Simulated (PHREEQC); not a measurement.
Predominance of Pb at 40 °C: total Pb 0.0001 mol/kgw, in an inert sodium salt; pH is set by adding NaOH or an inert acid, and the ionic strength runs from 0.0015 to 0.43 mol/kgw over the map. No CO2 enters from the air. The second axis is log10 of total F in mol/kgw; Pb is present as Pb, under 0.21 atm of O2. Solids allowed: PbF2, Litharge. Others were left out.  Each point names the form that holds most of the Pb.

Computed with PHREEQC (ion-association model, wateq4f.dat).

At log total F = -1.5, how does the predominant form change with pH (grid from 1 to 9, step 0.5)?

Pb+2 at pH 1 to 8; Pb3(OH)4+2 at pH 8.5 to 9.

At log total F = -4, how does the predominant form change with pH (grid from 1 to 9, step 0.5)?

Pb+2 at pH 1 to 7.5; PbOH+ at pH 8; Pb3(OH)4+2 at pH 8.5 to 9.

Phases and species missing from the database can't appear, and slow reactions may keep a real system off this map. Constants without temperature data keep their 25 °C values here.
